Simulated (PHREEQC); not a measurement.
0.011 g of hydrous ferric oxide (600 m²/g; 0.2 weak and 0.005 strong sites per Fe, Dzombak-Morel constants, diffuse double layer) in 1 kg of water with 0.01 mol/kgw of an inert sodium salt and 1.1e-06 mol/kgw Ag2SO4 and 5.7e-06 mol/kgw CuSO4, at 25 °C; the pH is set by adding NaOH or the inert anion's acid. O2 is buffered at 0.21 atm. No CO2 enters from the air. Nothing may precipitate in this run.

Base run: PHREEQC, ion-association model, wateq4f.dat. Each further column changes one thing. The table gives Cu sorbed (%).

```csv
pH,base,no electrostatic term (-no_edl),background salt from 0.01 to 0.001 mol/kgw,oxide from 0.011 to 0.055 g/kgw,7e-06 mol/kgw CdCl2 added
4,0.2,0.2,0.2,0.6,0.2
4.5,1.2,1.7,1.4,4.5,1.2
5,6.2,9.3,6.8,22.2,6.2
5.5,18.0,31.6,(withheld),56.6,18.0
6,44.9,75.8,46.8,87.2,44.8
6.5,75.3,95.8,75.7,97.6,75.2
7,88.7,98.8,87.6,99.3,88.4
7.5,90.5,98.7,89.4,99.5,89.1
8,89.9,96.9,(withheld),(withheld),84.1
8.5,89.0,90.4,88.9,99.3,71.5
9,87.7,(withheld),88.2,99.2,(withheld)
9.5,85.9,25.8,87.2,99.1,45.0
10,83.1,4.3,85.8,98.8,39.7
```

Task: What belongs in the gaps?

Result: 
- 5.5, background salt from 0.01 to 0.001 mol/kgw: 19.3
- 8, background salt from 0.01 to 0.001 mol/kgw: 89.3
- 8, oxide from 0.011 to 0.055 g/kgw: 99.4
- 9, no electrostatic term (-no_edl): 67.4
- 9, 7e-06 mol/kgw CdCl2 added: 54.9

The database's constant for dissolved Cu(OH)2 is higher than later reviews accept.
